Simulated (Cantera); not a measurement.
Reactions in the system C-Cl-Fe-H

Source: NASA polynomial tables (part measured, part estimated), evaluated in Cantera. Values are per mole of reaction as written; species without (g) are pure solids or liquids, kept so even where they would boil at 1 bar.

Fe + CHCl₃(g) = FeCl₃(g) + C + H(g)

```json
[
 {"T (K)": "300", "ΔH° (kJ)": "67.8", "ΔS° (J/K)": "141.8", "ΔG° (kJ)": "25.3", "log10 K": "-4.40", "condensed phases": "Fe(α), C(graphite)"},
 {"T (K)": "1500", "ΔH° (kJ)": "59.8", "ΔS° (J/K)": "138.4", "ΔG° (kJ)": "-147.8", "log10 K": "5.15", "condensed phases": "Fe(γ), C(graphite)"},
 {"T (K)": "1550", "ΔH° (kJ)": "59.3", "ΔS° (J/K)": "138.1", "ΔG° (kJ)": "-154.7", "log10 K": "5.21", "condensed phases": "Fe(γ), C(graphite)"},
 {"T (K)": "1600", "ΔH° (kJ)": "58.8", "ΔS° (J/K)": "137.7", "ΔG° (kJ)": "-161.6", "log10 K": "5.28", "condensed phases": "Fe(γ), C(graphite)"},
 {"T (K)": "1650", "ΔH° (kJ)": "58.2", "ΔS° (J/K)": "137.4", "ΔG° (kJ)": "-168.5", "log10 K": "5.33", "condensed phases": "Fe(γ), C(graphite)"},
 {"T (K)": "1700", "ΔH° (kJ)": "56.7", "ΔS° (J/K)": "136.5", "ΔG° (kJ)": "-175.3", "log10 K": "5.39", "condensed phases": "Fe(δ), C(graphite)"},
 {"T (K)": "1750", "ΔH° (kJ)": "55.9", "ΔS° (J/K)": "136.0", "ΔG° (kJ)": "-182.1", "log10 K": "5.44", "condensed phases": "Fe(δ), C(graphite)"}
]
```
